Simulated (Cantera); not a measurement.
An adiabatic, constant-volume homogeneous reactor starts with C2H4 : O2 : N2 = 1 : 5.56 : 20.9 (molar parts), equivalence ratio 0.54, at 1450 K and 0.980 bar. Integrator tolerance rtol = 1e-08.

Detailed kinetics in Cantera: GRI-Mech 3.0 (53 species, 325 reactions). GRI-Mech 3.0 was tuned for natural gas; its chemistry of ethylene as a main component is partial and can be far from experiment.

What does this change do: pressure from 0.980 bar to 0.400 bar?


```
quantity                                                          before                                  after
---------------------------------  -------------------------------------  -------------------------------------
time of steepest temperature rise                                49.9 µs                               0.114 ms
temperature at 0.500 s                                            2682 K                                 2631 K
equilibrium temperature                                           2682 K                                 2631 K
x(C2H4) at 0.500 s                 <1e-12 (gas-phase equilibrium <1e-12)  <1e-12 (gas-phase equilibrium <1e-12)
x(O2) at 0.500 s                   0.0836 (gas-phase equilibrium 0.0836)  0.0844 (gas-phase equilibrium 0.0844)
x(H2O) at 0.500 s                  0.0620 (gas-phase equilibrium 0.0620)  0.0603 (gas-phase equilibrium 0.0603)
x(NO) at 0.500 s                   0.0190 (gas-phase equilibrium 0.0190)  0.0176 (gas-phase equilibrium 0.0176)
x(CH4) at 0.500 s                  <1e-12 (gas-phase equilibrium <1e-12)  <1e-12 (gas-phase equilibrium <1e-12)
x(C2H6) at 0.500 s                 <1e-12 (gas-phase equilibrium <1e-12)  <1e-12 (gas-phase equilibrium <1e-12)
```
